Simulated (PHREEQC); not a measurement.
PHREEQC input (ion-association model, wateq4f.dat):

```
SOLUTION 1
  temp 25
  units mol/kgw
  pH 7 charge
  Cl 0.274
  Ca 0.057
  F 0.0012
  Na 0.1612
END
```

Output (species under 1e-08 mol/kgw left out):

```
Initial solution 1.

-----------------------------Solution composition------------------------------

	Elements           Molality       Moles

	Ca                5.700e-02   5.700e-02
	Cl                2.740e-01   2.740e-01
	F                 1.200e-03   1.200e-03
	Na                1.612e-01   1.612e-01

----------------------------Description of solution----------------------------

                                       pH  =   7.041      Charge balance
                                       pe  =   4.000
                        Activity of water  =   0.992
                 Ionic strength (mol/kgw)  =   3.319e-01
                       Mass of water (kg)  =   1.000e+00
                 Total alkalinity (eq/kg)  =   3.355e-17
                       Temperature (°C)  =  25.00
                  Electrical balance (eq)  =  -1.134e-11
 Percent error, 100*(Cat-|An|)/(Cat+|An|)  =  -0.00
                               Iterations  =   4
                                  Total H  = 1.110124e+02
                                  Total O  = 5.550622e+01

----------------------------Distribution of species----------------------------

                                               Log       Log       Log    mole V
   Species          Molality    Activity  Molality  Activity     Gamma  cm³/mol

   OH-             1.638e-07   1.090e-07    -6.786    -6.963    -0.177     (0)
   H+              1.170e-07   9.106e-08    -6.932    -7.041    -0.109      0.00
   H2O             5.551e+01   9.916e-01     1.744    -0.004     0.000     18.07
Ca            5.700e-02
   Ca+2            5.687e-02   1.606e-02    -1.245    -1.794    -0.549     (0)
   CaF+            1.329e-04   9.541e-05    -3.876    -4.020    -0.144     (0)
   CaOH+           3.984e-08   2.902e-08    -7.400    -7.537    -0.138     (0)
Cl            2.740e-01
   Cl-             2.740e-01   1.845e-01    -0.562    -0.734    -0.172     (0)
F             1.200e-03
   F-              1.025e-03   6.821e-04    -2.989    -3.166    -0.177     (0)
   CaF+            1.329e-04   9.541e-05    -3.876    -4.020    -0.144     (0)
   NaF             4.223e-05   4.558e-05    -4.374    -4.341     0.033     (0)
   HF              8.630e-08   9.315e-08    -7.064    -7.031     0.033     (0)
Na            1.612e-01
   Na+             1.612e-01   1.161e-01    -0.793    -0.935    -0.142     (0)
   NaF             4.223e-05   4.558e-05    -4.374    -4.341     0.033     (0)

------------------------------Saturation indices-------------------------------

  Phase               SI** log IAP   log K(298 K,   1 atm)

  Fluorite          2.47     -8.13  -10.60  CaF2
  H2(g)           -22.08    -25.23   -3.15  H2
  H2O(g)           -1.51     -0.00    1.51  H2O
  Halite           -3.25     -1.67    1.58  NaCl
  O2(g)           -39.03    -41.92   -2.89  O2
  Portlandite     -10.52     12.28   22.80  Ca(OH)2

**For a gas, SI = log10(fugacity). Fugacity = pressure * phi / 1 atm.
  For ideal gases, phi = 1.
```

This is a speciation only: nothing precipitates in the calculation. Examples of supersaturated solids here: Fluorite. Others may be too. Rows of some solids may be left out of the saturation table. The pe isn't typed and stays at its default of 4, so the indices of metals, sulfur and redox gases mean little.
